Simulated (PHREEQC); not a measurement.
Part of a PHREEQC output (ion-association model, wateq4f.dat) (species under 1e-09 mol/kgw left out):

```
Initial solution 1.

-----------------------------Solution composition------------------------------

	Elements           Molality       Moles

	Cl                1.400e-03   1.400e-03
	K                 3.300e-02   3.300e-02
	N(5)              3.960e-02   3.960e-02
	Pb                7.000e-04   7.000e-04
	Zn                3.300e-03   3.300e-03

----------------------------Description of solution----------------------------

                                       pH  =   5.572      Charge balance
                                       pe  =   4.000
                        Activity of water  =   0.999
                 Ionic strength (mol/kgw)  =   4.467e-02
                       Mass of water (kg)  =   1.000e+00
                 Total alkalinity (eq/kg)  =   2.542e-16
                       Temperature (°C)  =  25.00
                  Electrical balance (eq)  =   6.255e-15
 Percent error, 100*(Cat-|An|)/(Cat+|An|)  =   0.00
                               Iterations  =   6
                                  Total H  = 1.110124e+02
                                  Total O  = 5.562502e+01

----------------------------Distribution of species----------------------------

                                               Log       Log       Log    mole V
   Species          Molality    Activity  Molality  Activity     Gamma  cm³/mol

   H+              3.119e-06   2.677e-06    -5.506    -5.572    -0.066      0.00
   OH-             4.559e-09   3.734e-09    -8.341    -8.428    -0.087     (0)
   H2O             5.551e+01   9.987e-01     1.744    -0.001     0.000     18.07
Cl            1.400e-03
   Cl-             1.380e-03   1.132e-03    -2.860    -2.946    -0.086     (0)
   PbCl+           1.377e-05   1.139e-05    -4.861    -4.943    -0.082     (0)
   ZnCl+           6.046e-06   4.978e-06    -5.219    -5.303    -0.084     (0)
   ZnOHCl          2.261e-08   2.285e-08    -7.646    -7.641     0.004     (0)
   PbCl2           2.023e-08   2.044e-08    -7.694    -7.689     0.004     (0)
   ZnCl2           5.841e-09   5.901e-09    -8.234    -8.229     0.004     (0)
K             3.300e-02
   K+              3.300e-02   2.707e-02    -1.481    -1.568    -0.086     (0)
N(5)          3.960e-02
   NO3-            3.945e-02   3.213e-02    -1.404    -1.493    -0.089     (0)
   PbNO3+          1.451e-04   1.201e-04    -3.838    -3.920    -0.082     (0)
Pb            7.000e-04
   Pb+2            5.387e-04   2.528e-04    -3.269    -3.597    -0.329     (0)
   PbNO3+          1.451e-04   1.201e-04    -3.838    -3.920    -0.082     (0)
   PbCl+           1.377e-05   1.139e-05    -4.861    -4.943    -0.082     (0)
   PbOH+           2.221e-06   1.839e-06    -5.653    -5.736    -0.082     (0)
   Pb2OH+3         5.710e-08   1.041e-08    -7.243    -7.983    -0.739     (0)
   PbCl2           2.023e-08   2.044e-08    -7.694    -7.689     0.004     (0)
Zn            3.300e-03
   Zn+2            3.293e-03   1.634e-03    -2.482    -2.787    -0.304     (0)
   ZnCl+           6.046e-06   4.978e-06    -5.219    -5.303    -0.084     (0)
   ZnOH+           8.074e-07   6.683e-07    -6.093    -6.175    -0.082     (0)
   ZnOHCl          2.261e-08   2.285e-08    -7.646    -7.641     0.004     (0)
   ZnCl2           5.841e-09   5.901e-09    -8.234    -8.229     0.004     (0)
   Zn(OH)2         2.833e-09   2.862e-09    -8.548    -8.543     0.004     (0)

------------------------------Saturation indices-------------------------------

  Phase               SI** log IAP   log K(298 K,   1 atm)

  Cotunnite        -4.72     -9.49   -4.77  PbCl2
  H2(g)           -19.14    -22.29   -3.15  H2
  H2O(g)           -1.51     -0.00    1.51  H2O
  Litharge         -5.17      7.55   12.72  PbO
  Massicot         -5.36      7.55   12.91  PbO
  Minium          -31.91     41.78   73.69  Pb3O4
  O2(g)           -44.90    -47.79   -2.89  O2
  Pb(OH)2          -0.60      7.55    8.15  Pb(OH)2
  Pb2O(OH)2       -11.11     15.09   26.20  PbO:Pb(OH)2
  Pb2O3           -26.80     34.24   61.04  Pb2O3
  PbMetal         -15.87    -11.60    4.27  Pb
  PbO:0.3H2O       -5.43      7.55   12.98  PbO:0.33H2O
  Plattnerite     -22.61     26.69   49.30  PbO2
  Zincite(c)       -2.78      8.36   11.14  ZnO
  Zn(NO3)2:6H2O    -9.22     -5.78    3.44  Zn(NO3)2:6H2O
  Zn(OH)2-a        -4.09      8.36   12.45  Zn(OH)2
  Zn(OH)2-b        -3.39      8.36   11.75  Zn(OH)2
  Zn(OH)2-c        -3.84      8.36   12.20  Zn(OH)2
  Zn(OH)2-e        -3.14      8.36   11.50  Zn(OH)2
  Zn(OH)2-g        -3.35      8.36   11.71  Zn(OH)2
  Zn2(OH)3Cl       -7.00      8.20   15.20  Zn2(OH)3Cl
  Zn5(OH)8Cl2     -13.75     24.75   38.50  Zn5(OH)8Cl2
  ZnCl2           -15.71     -8.68    7.03  ZnCl2
  ZnMetal         -36.54    -10.79   25.76  Zn
  ZnO(a)           -2.95      8.36   11.31  ZnO

**For a gas, SI = log10(fugacity). Fugacity = pressure * phi / 1 atm.
  For ideal gases, phi = 1.
```

### Question
What share of the Pb does its main species hold, and what mean charge does dissolved Pb carry?

### Answer
Pb+2 holds 77 % of the Pb; over all its species the charge per Pb is 1.77.

No solid was allowed to form. Rows of some solids may be left out of the saturation table. The pe isn't typed and stays at its default of 4, so the indices of metals, sulfur and redox gases mean little.
